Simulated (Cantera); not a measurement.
**Thermodynamics of nitride etching, feed AlN + NF3 + H2**

A closed system holds: 1 mol AlN, 2.3 mol NF3, a varied amount of H2, at 2173 K and 0.133 bar.

These are equilibrium values from Cantera (NASA tables, ideal gas, pure condensed phases), not measurements of a reactor. Candidate condensed phases: Al, AlF3, AlN; 29 gas species. The tables' values for AlF2 are old estimates; treat these amounts as uncertain. Rates play no part.

```
n(H2) (mol)  log p H2  log p HF  log p N2  log p AlF3  log p AlF2  log p AlF  log p H
-----------  --------  --------  --------  ----------  ----------  ---------  -------
2.5             -2.05     -1.13     -1.51       -1.77       -2.85      -3.56    -3.34
6.3             -1.31     -1.29     -1.71       -2.09       -2.64      -2.83    -2.97
10              -1.17     -1.39     -1.83       -2.32       -2.69      -2.70    -2.90
14              -1.10     -1.48     -1.94       -2.52       -2.77      -2.66    -2.86
18              -1.05     -1.55     -2.02       -2.69       -2.85      -2.64    -2.84
22              -1.03     -1.61     -2.09       -2.84       -2.92      -2.65    -2.83
25              -1.01     -1.65     -2.14       -2.94       -2.98      -2.66    -2.82
29              -0.99     -1.69     -2.19       -3.07       -3.05      -2.67    -2.81
33              -0.98     -1.74     -2.24       -3.18       -3.12      -2.69    -2.81
37              -0.97     -1.78     -2.29       -3.29       -3.18      -2.71    -2.80
41              -0.96     -1.81     -2.33       -3.39       -3.24      -2.73    -2.80
44              -0.96     -1.84     -2.35       -3.46       -3.28      -2.74    -2.80
```
log p: log10 of the partial pressure in bar; nothing condenses.

From 2.5 mol H2 to 44 mol H2 nothing is condensed. The main Al-bearing gas is AlF3 at 2.5 mol H2 and AlF at 44 mol H2.
